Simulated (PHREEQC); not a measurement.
Part of a PHREEQC output (Pitzer model, pitzer.dat) (species under 1e-09 mol/kgw left out):

```
Initial solution 1.

-----------------------------Solution composition------------------------------

	Elements           Molality       Moles

	C(4)              7.324e-06   7.324e-06  Equilibrium with CO2(g)
	Cl                9.600e-02   9.600e-02
	K                 3.000e-03   3.000e-03
	Na                9.600e-02   9.600e-02
	S(6)              1.500e-03   1.500e-03

----------------------------Description of solution----------------------------

                                       pH  =   5.808      Charge balance
                                       pe  =   4.000
    Specific Conductance (µS/cm,  59°C)  = 19423
                        Density (g/cm³)  =   0.98770
                               Volume (L)  =   1.01840
                        Activity of water  =   0.997
                 Ionic strength (mol/kgw)  =   1.005e-01
                       Mass of water (kg)  =   1.000e+00
                 Total alkalinity (eq/kg)  =   6.063e-17
                       Total CO2 (mol/kg)  =   7.324e-06
                       Temperature (°C)  =  59.00
                  Electrical balance (eq)  =  -2.345e-12
 Percent error, 100*(Cat-|An|)/(Cat+|An|)  =  -0.00
                               Iterations  =  22
                         Gamma iterations  =   3
                      Osmotic coefficient  =   0.92679
                         Density of water  =   0.98370
                                  Total H  = 1.110124e+02
                                  Total O  = 5.551223e+01

----------------------------Distribution of species----------------------------

                                                    MacInnes  MacInnes
                                MacInnes       Log       Log       Log    mole V
   Species          Molality    Activity  Molality  Activity     Gamma  cm³/mol

   H+              1.972e-06   1.554e-06    -5.705    -5.808    -0.103      0.00
   OH-             7.824e-08   5.863e-08    -7.107    -7.232    -0.125     -3.45
   H2O             5.551e+01   9.967e-01     1.744    -0.001     0.000     18.31
C(4)          7.324e-06
   CO2             5.199e-06   5.282e-06    -5.284    -5.277     0.007     36.14
   HCO3-           2.125e-06   1.782e-06    -5.673    -5.749    -0.076     26.33
Cl            9.600e-02
   Cl-             9.600e-02   7.278e-02    -1.018    -1.138    -0.120     18.44
K             3.000e-03
   K+              3.000e-03   2.289e-03    -2.523    -2.640    -0.117     10.00
Na            9.600e-02
   Na+             9.600e-02   7.428e-02    -1.018    -1.129    -0.111      0.06
S(6)          1.500e-03
   SO4-2           1.500e-03   4.376e-04    -2.824    -3.359    -0.535     17.04
   HSO4-           2.311e-07   1.753e-07    -6.636    -6.756    -0.120     41.73

------------------------------Saturation indices-------------------------------

  Phase               SI** log IAP   log K(332 K,   1 atm)

  Arcanite         -7.07     -8.64   -1.57  K2SO4
  Burkeite        -22.82    -23.59   -0.77  Na6CO3(SO4)2
  CO2(g)           -3.50     -5.28   -1.78  CO2	 Pressure   0.0 atm, phi 1.000
  Glaserite       -12.41    -15.77   -3.35  NaK3(SO4)2
  H2O(g)           -0.73     -0.00    0.73  H2O
  Halite           -3.89     -2.27    1.62  NaCl
  Kalicinite       -8.61    -18.55   -9.94  KHCO3
  Mirabilite       -5.49     -5.63   -0.14  Na2SO4:10H2O
  Misenite        -68.68    -79.49  -10.81  K8H6(SO4)7
  Nahcolite        -6.29    -17.03  -10.74  NaHCO3
  Natron          -11.54    -12.37   -0.82  Na2CO3:10H2O
  Sylvite          -4.95     -3.78    1.17  KCl
  Thenardite       -5.15     -5.62   -0.47  Na2SO4
  Trona           -18.01    -29.39  -11.38  Na3H(CO3)2:2H2O

**For a gas, SI = log10(fugacity). Fugacity = pressure * phi / 1 atm.
  For ideal gases, phi = 1.
```

What share of the C does its main species hold, and what mean charge does dissolved C carry?

CO2 holds 71 % of the C; over all its species the charge per C is -0.29.

No solid was allowed to form. At this temperature some constants are extrapolated from 25 °C, and those without enthalpy data are left unchanged. Rows of some solids may be left out of the saturation table. The pe isn't typed and stays at its default of 4, so the indices of metals, sulfur and redox gases mean little. Solids whose constants lack an enthalpy keep their 25 °C log K in the table.
